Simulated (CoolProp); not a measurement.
The fluid at 298.15 K and 3.79 MPa (liquid) is heated at constant pressure to 328.6 K. The same conditions are run with several fluids, on thermodynamics alone (safety and materials aside).

Values from CoolProp's reference Helmholtz-energy equation of state of each fluid (toluene: Lemmon 2006; R1234ze(Z): Akasaka 2019; R507A: Lemmon 2003; R245fa: Akasaka 2015; cyclopropane: Polt 1992). The equations of Platzer and Polt are older, rougher fits. Blends and air are pseudo-pure fits.

Rank toluene, R1234ze(Z), R507A, R245fa, cyclopropane by heat (kJ/kg), highest first.

cyclopropane (71.0), toluene (53.2), R507A (49.1), R245fa (40.8), R1234ze(Z) (39.6)

| fluid | final density (kg/m³) |
|---|---|
| toluene | 837 |
| R1234ze(Z) | 1160 |
| R507A | 898 |
| R245fa | 1270 |
| cyclopropane | 576 |
